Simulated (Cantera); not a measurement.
Cantera with NASA thermochemical tables; ideal gases at 1 bar, condensed phases pure. Values are per mole of reaction as written; species without (g) are pure solids or liquids, kept so even where they would boil at 1 bar.

### Question
Between 425 and 775 K, where is each reaction favourable under standard conditions?
- H(g) + NH3(g) + CsCl → NH4Cl + Cs

### Answer
- H(g) + NH3(g) + CsCl → NH4Cl + Cs: ΔG° is 52 kJ at 425 K and 124 kJ at 775 K; it stays positive (K < 1). ΔH° is -36 kJ and ΔS° -207 J/K at 775 K.
